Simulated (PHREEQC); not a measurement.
Model water analysis in mmol/kgw, 50 °C, pH 5.91, pe 8.5:

```json
[
 {"constituent": "Na", "mmol/kgw": "0.552"},
 {"constituent": "K", "mmol/kgw": "0.16"},
 {"constituent": "Ca", "mmol/kgw": "0.0536"},
 {"constituent": "Mg", "mmol/kgw": "0.27"},
 {"constituent": "Cl", "mmol/kgw": "0.412"},
 {"constituent": "S(6)", "mmol/kgw": "0.381"},
 {"constituent": "Alkalinity (meq/kgw)", "mmol/kgw": "0.187"},
 {"constituent": "Li", "mmol/kgw": "0.000262"},
 {"constituent": "O(0) (counted as O atoms)", "mmol/kgw": "0.00077"},
 {"constituent": "Si", "mmol/kgw": "0.0176"},
 {"constituent": "Ba", "mmol/kgw": "0.03"},
 {"constituent": "Br", "mmol/kgw": "0.00286"}
]
```

Valence states are taken as typed.

The numbers come from PHREEQC with the ion-association model, phreeqc.dat.

Task: The ionic strength comes out as 0.00200 mol/kgw. What activity coefficients do Cl-, Mg+2, Ba+2, Na+, HCO3- get?

Result: Cl- 0.95, Mg+2 0.82, Ba+2 0.81, Na+ 0.95, HCO3- 0.95.

No solid was allowed to form. Examples of supersaturated solids here: Barite. Others may be too. At this temperature some constants are extrapolated from 25 °C, and those without enthalpy data are left unchanged.
